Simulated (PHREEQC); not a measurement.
Part of a PHREEQC output (ion-association model, wateq4f.dat) (species under 1e-09 mol/kgw left out):

```
Initial solution 1.

-----------------------------Solution composition------------------------------

	Elements           Molality       Moles

	Cl                1.500e-02   1.500e-02
	Na                6.500e-02   6.500e-02
	S(-2)             5.000e-02   5.000e-02
	S(6)              9.400e-04   9.400e-04

----------------------------Description of solution----------------------------

                                       pH  =   8.311      Charge balance
                                       pe  =   4.000
                        Activity of water  =   0.998
                 Ionic strength (mol/kgw)  =   6.572e-02
                       Mass of water (kg)  =   1.000e+00
                 Total alkalinity (eq/kg)  =   4.812e-02
                       Temperature (°C)  =  20.00
                  Electrical balance (eq)  =  -2.650e-13
 Percent error, 100*(Cat-|An|)/(Cat+|An|)  =  -0.00
                               Iterations  =   6
                                  Total H  = 1.110643e+02
                                  Total O  = 5.550998e+01

---------------------------------Redox couples---------------------------------

	Redox couple             pe  Eh (volts)

	S(-2)/S(6)          -5.2963     -0.3081

----------------------------Distribution of species----------------------------

                                               Log       Log       Log    mole V
   Species          Molality    Activity  Molality  Activity     Gamma  cm³/mol

   OH-             1.744e-06   1.385e-06    -5.758    -5.859    -0.100     (0)
   H+              5.798e-09   4.891e-09    -8.237    -8.311    -0.074      0.00
   H2O             5.551e+01   9.978e-01     1.744    -0.001     0.000     18.05
Cl            1.500e-02
   Cl-             1.500e-02   1.194e-02    -1.824    -1.923    -0.099     (0)
Na            6.500e-02
   Na+             6.489e-02   5.249e-02    -1.188    -1.280    -0.092     (0)
   NaSO4-          1.111e-04   9.051e-05    -3.954    -4.043    -0.089     (0)
S(-2)         5.000e-02
   HS-             4.812e-02   3.820e-02    -1.318    -1.418    -0.100     (0)
   H2S             1.883e-03   1.912e-03    -2.725    -2.719     0.007     (0)
   S-2             1.544e-06   6.658e-07    -5.811    -6.177    -0.365     (0)
S(6)          9.400e-04
   SO4-2           8.289e-04   3.553e-04    -3.082    -3.449    -0.368     (0)
   NaSO4-          1.111e-04   9.051e-05    -3.954    -4.043    -0.089     (0)

------------------------------Saturation indices-------------------------------

  Phase               SI** log IAP   log K(293 K,   1 atm)

  H2(g)           -24.62    -27.75   -3.13  H2
  H2O(g)           -1.64     -0.00    1.64  H2O
  H2S(g)           -1.78     -2.72   -0.94  H2S
  Halite           -4.77     -3.20    1.57  NaCl
  Mirabilite       -4.67     -6.02   -1.35  Na2SO4:10H2O
  O2(g)           -35.67    -38.52   -2.85  O2
  Sulfur           16.95      1.82  -15.12  S
  Thenardite       -5.84     -6.01   -0.17  Na2SO4

**For a gas, SI = log10(fugacity). Fugacity = pressure * phi / 1 atm.
  For ideal gases, phi = 1.
```

Problem. What share of the S does its main species hold, and what mean charge does dissolved S carry?

Solution. HS- holds 94 % of the S; over all its species the charge per S is -0.98.

This is a speciation only: nothing precipitates in the calculation. Species that the database lacks are ignored. The polysulfide entries of wateq4f.dat were taken out for this run. Rows of some solids may be left out of the saturation table. The pe isn't typed and stays at its default of 4, so the indices of metals, sulfur and redox gases mean little.
